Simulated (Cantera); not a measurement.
Cantera run:

```python
import numpy as np
import cantera as ct

gas_names = """
    Fe FeO N NO NO2 NO3 N2 N2O O O2 O3 S SN SO SO2 SO3 S2 S2O S8
""".split()
cond_names = """
    Fe(a) Fe(c) Fe(d) Fe(L) FeO(s) FeO(L) FeS(a) FeS(b) FeS(c) FeS(L) FeSO4(s) FeS2(s) Fe2O3(s)
    Fe2S3O12(s) Fe3O4(s) S(cr1) S(cr2) S(L)
""".split()


def load(file, names, dense=False):
    # The tables refer to 1 bar. Condensed volumes are neglected.
    table = {s.name: s for s in ct.Species.list_from_file(file)}
    out = []
    for n in names:
        d = dict(table[n].input_data)
        d["thermo"] = dict(d["thermo"], **{"reference-pressure": 1e5})
        if dense:
            d["equation-of-state"] = {"model": "constant-volume", "density": "1e6 g/cm^3"}
        out.append(ct.Species.from_dict(d))
    return out


gas = ct.Solution(thermo="ideal-gas", species=load("nasa_gas.yaml", gas_names))
cond = {s.name: ct.Solution(thermo="fixed-stoichiometry", species=[s], name=s.name)
        for s in load("nasa_condensed.yaml", cond_names, dense=True)}
atoms = {
    'FeS2': {'Fe': 1, 'S': 2},
    'O2': {'O': 2},
    'N2': {'N': 2},
}
top_T = {'FeSO4(s)': 950, 'FeS2(s)': 1010, 'Fe2O3(s)': 1830, 'Fe2S3O12(s)': 1100, 'Fe3O4(s)': 1870}  # K; cautious upper limits of use, not melting points


def equilibrate(T, P, feed):
    n = {}
    for name, mol in feed.items():
        for a, k in atoms[name].items():
            n[a] = n.get(a, 0.0) + k * mol
    gas.TPX = T, P, n
    mass = sum(n.values()) * gas.mean_molecular_weight
    gas.equilibrate("TP")
    valid = [c for c in cond.values() if c.min_temp <= T <= top_T.get(c.name, c.max_temp)]
    mix = ct.Mixture([(gas, mass / gas.mean_molecular_weight)] + [(c, 0.0) for c in valid])
    mix.T, mix.P = T, P
    mix.equilibrate("TP", solver="vcs", rtol=1e-11, max_steps=5000)
    return mix


results = []
feed = {'FeS2': 1, 'O2': 0.37, 'N2': 6.5}  # mol
for P in [1000, 3000, 8800, 26000, 77000, 230000, 680000, 2000000]:
    for T in [723, 773, 823, 873, 923, 973, 1023, 1073, 1123, 1173]:
        mix = equilibrate(T, P, feed)
        results.append((T, P, feed, dict(zip(mix.species_names, mix.species_moles))))

for T, P, feed, n in results:
    print(f"{T:7g} {P:10.4g}  " + (" + ".join(c for c in cond_names if n.get(c, 0) > 1e-12) or "gas only"))
```

It prints:

```
    723       1000  FeS2(s) + Fe3O4(s)
    773       1000  FeS(c) + FeS2(s)
    823       1000  FeS(c) + FeS2(s)
    873       1000  FeS(c)
    923       1000  FeS(c)
    973       1000  FeS(c)
   1023       1000  FeS(c)
   1073       1000  FeS(c)
   1123       1000  FeS(c)
   1173       1000  FeS(c)
    723       3000  FeS2(s) + Fe3O4(s)
    773       3000  FeS2(s) + Fe3O4(s)
    823       3000  FeS(c) + FeS2(s)
    873       3000  FeS(c)
    923       3000  FeS(c)
    973       3000  FeS(c)
   1023       3000  FeS(c)
   1073       3000  FeS(c)
   1123       3000  FeS(c)
   1173       3000  FeS(c)
    723       8800  FeS2(s) + Fe3O4(s)
    773       8800  FeS2(s) + Fe3O4(s)
    823       8800  FeS(c) + FeS2(s)
    873       8800  FeS(c) + FeS2(s)
    923       8800  FeS(c)
    973       8800  FeS(c)
   1023       8800  FeS(c)
   1073       8800  FeS(c)
   1123       8800  FeS(c)
   1173       8800  FeS(c)
    723    2.6e+04  FeS2(s) + Fe3O4(s)
    773    2.6e+04  FeS2(s) + Fe3O4(s)
    823    2.6e+04  FeS(c) + FeS2(s)
    873    2.6e+04  FeS(c) + FeS2(s)
    923    2.6e+04  FeS(c)
    973    2.6e+04  FeS(c)
   1023    2.6e+04  FeS(c)
   1073    2.6e+04  FeS(c)
   1123    2.6e+04  FeS(c)
   1173    2.6e+04  FeS(c)
    723    7.7e+04  FeS2(s) + Fe3O4(s)
    773    7.7e+04  FeS2(s) + Fe3O4(s)
    823    7.7e+04  FeS2(s) + Fe3O4(s)
    873    7.7e+04  FeS(c) + FeS2(s)
    923    7.7e+04  FeS(c) + FeS2(s)
    973    7.7e+04  FeS(c)
   1023    7.7e+04  FeS(c)
   1073    7.7e+04  FeS(c)
   1123    7.7e+04  FeS(c)
   1173    7.7e+04  FeS(c)
    723    2.3e+05  FeS2(s) + Fe3O4(s)
    773    2.3e+05  FeS2(s) + Fe3O4(s)
    823    2.3e+05  FeS2(s) + Fe3O4(s)
    873    2.3e+05  FeS(c) + FeS2(s)
    923    2.3e+05  FeS(c) + FeS2(s)
    973    2.3e+05  FeS(c)
   1023    2.3e+05  FeS(c)
   1073    2.3e+05  FeS(c)
   1123    2.3e+05  FeS(c)
   1173    2.3e+05  FeS(c)
    723    6.8e+05  FeS2(s) + Fe3O4(s)
    773    6.8e+05  FeS2(s) + Fe3O4(s)
    823    6.8e+05  FeS2(s) + Fe3O4(s)
    873    6.8e+05  FeS2(s) + Fe3O4(s)
    923    6.8e+05  FeS(c) + FeS2(s)
    973    6.8e+05  FeS(c) + FeS2(s)
   1023    6.8e+05  FeS(c)
   1073    6.8e+05  FeS(c)
   1123    6.8e+05  FeS(c)
   1173    6.8e+05  FeS(c)
    723      2e+06  FeS2(s) + Fe3O4(s)
    773      2e+06  FeS2(s) + Fe3O4(s)
    823      2e+06  FeS2(s) + Fe3O4(s)
    873      2e+06  FeS2(s) + Fe3O4(s)
    923      2e+06  FeS(c) + FeS2(s)
    973      2e+06  FeS(c) + FeS2(s)
   1023      2e+06  FeS(c)
   1073      2e+06  FeS(c)
   1123      2e+06  FeS(c)
   1173      2e+06  FeS(c)
```

Method: chemical equilibrium by Gibbs-energy minimisation in Cantera with the NASA 1993 tables (ideal gas, pure condensed phases). FeS: taken at fixed stoichiometry.
